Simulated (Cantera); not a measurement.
A freely propagating, adiabatic, planar premixed flame of C2H6 : O2 : N2 = 1 : 2.92 : 11 (molar parts), unburnt at 575 K and 6.50 bar; unity-Lewis-number transport, grid criteria slope 0.08 and curve 0.16, no radiation.

Cantera simulation using GRI-Mech 3.0 (53 species, 325 reactions); the numbers are that mechanism's predictions, not measurements. Unity Lewis numbers drop preferential diffusion, which matters most where H2 and H carry the flame. Burning velocities carry a grid error of a few per cent, more on coarse grids.

x: mole fraction of selected species; z is measured from the peak of heat release.

```json
[
 {"z (mm)": "-0.228", "T (K)": "576", "u (m/s)": "0.599", "x C2H6": "0.0669", "x O2": "0.196", "x CO": "6.42e-5", "x OH": "<1e-8", "x C2H4": "___", "x O": "<1e-8"},
 {"z (mm)": "-0.152", "T (K)": "582", "u (m/s)": "0.605", "x C2H6": "0.0666", "x O2": "0.195", "x CO": "0.000334", "x OH": "<1e-8", "x C2H4": "___", "x O": "<1e-8"},
 {"z (mm)": "-0.114", "T (K)": "602", "u (m/s)": "0.626", "x C2H6": "0.0656", "x O2": "0.193", "x CO": "0.00124", "x OH": "<1e-8", "x C2H4": "___", "x O": "<1e-8"},
 {"z (mm)": "-0.0761", "T (K)": "710", "u (m/s)": "0.743", "x C2H6": "0.0596", "x O2": "0.180", "x CO": "0.00627", "x OH": "<1e-8", "x C2H4": "___", "x O": "<1e-8"},
 {"z (mm)": "-0.0380", "T (K)": "1172", "u (m/s)": "1.26", "x C2H6": "0.0331", "x O2": "0.125", "x CO": "0.0287", "x OH": "6.38e-6", "x C2H4": "___", "x O": "6.64e-7"},
 {"z (mm)": "-0.0190", "T (K)": "1592", "u (m/s)": "1.77", "x C2H6": "0.0108", "x O2": "0.0752", "x CO": "0.0498", "x OH": "0.000159", "x C2H4": "___", "x O": "3.59e-5"},
 {"z (mm)": "0", "T (K)": "1994", "u (m/s)": "2.26", "x C2H6": "0.000321", "x O2": "0.0295", "x CO": "0.0674", "x OH": "0.00228", "x C2H4": "___", "x O": "0.000511"},
 {"z (mm)": "0.0190", "T (K)": "2166", "u (m/s)": "2.45", "x C2H6": "2.83e-7", "x O2": "0.0103", "x CO": "0.0663", "x OH": "0.00588", "x C2H4": "___", "x O": "0.00136"},
 {"z (mm)": "0.0380", "T (K)": "2226", "u (m/s)": "2.51", "x C2H6": "<1e-8", "x O2": "0.00545", "x CO": "0.0609", "x OH": "0.00651", "x C2H4": "___", "x O": "0.00137"},
 {"z (mm)": "0.0761", "T (K)": "2285", "u (m/s)": "2.57", "x C2H6": "<1e-8", "x O2": "0.00284", "x CO": "0.0564", "x OH": "0.00547", "x C2H4": "<1e-8", "x O": "0.000836"},
 {"z (mm)": "0.152", "T (K)": "2334", "u (m/s)": "2.61", "x C2H6": "<1e-8", "x O2": "0.00130", "x CO": "0.0541", "x OH": "0.00381", "x C2H4": "<1e-8", "x O": "0.000366"},
 {"z (mm)": "0.304", "T (K)": "2365", "u (m/s)": "2.64", "x C2H6": "<1e-8", "x O2": "0.000488", "x CO": "0.0530", "x OH": "0.00238", "x C2H4": "<1e-8", "x O": "0.000134"},
 {"z (mm)": "0.609", "T (K)": "2379", "u (m/s)": "2.65", "x C2H6": "<1e-8", "x O2": "0.000196", "x CO": "0.0526", "x OH": "0.00156", "x C2H4": "<1e-8", "x O": "5.55e-5"}
]
```

**Question.** What belongs in the gaps?

**Answer.** 
- -0.228, x C2H4: 1.20e-5
- -0.152, x C2H4: 6.25e-5
- -0.114, x C2H4: 0.000232
- -0.0761, x C2H4: 0.00117
- -0.0380, x C2H4: 0.00513
- -0.0190, x C2H4: 0.00628
- 0, x C2H4: 0.00145
- 0.0190, x C2H4: 2.64e-5
- 0.0380, x C2H4: 2.46e-7
